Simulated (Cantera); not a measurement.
**Titanium nitride, carbide and oxide coatings: Ti(NMe₂)₄ + CH₄**

A closed system holds: 1 mol Ti(NMe₂)₄, 0.17 mol CH₄, equilibrated at 1302 °C and 330 Pa.

Cantera equilibrium calculation (NASA polynomials, part measured and part estimated; ideal gas, pure solids and liquids). Candidate condensed phases: C, C₆H₆, C₇H₈, C₈H₁₈, Ti, TiC, TiN; 93 gas species. The feed counts by its element totals alone. TiC: taken at fixed stoichiometry. Equilibrium is a limit: real reactors are often held back by kinetics, nucleation or transport.

The x(H₂) comes out as 0.860. The x(N₂) comes out as 0.139 and the x(H) is 0.000671. The x(HCN) is 0.000605, the x(C₂H₂ (acetylene)) is 1.81e-5 and the x(HNC) comes out as 1.29e-5. The x(CH₄) comes out as 4.43e-6. The n(C(graphite)) is 7.16 mol, the n(TiC(s)) is 1.00 mol and the gas amount is 14.34 mol. The log10 activity of Ti(β) (absent) is -5.46.
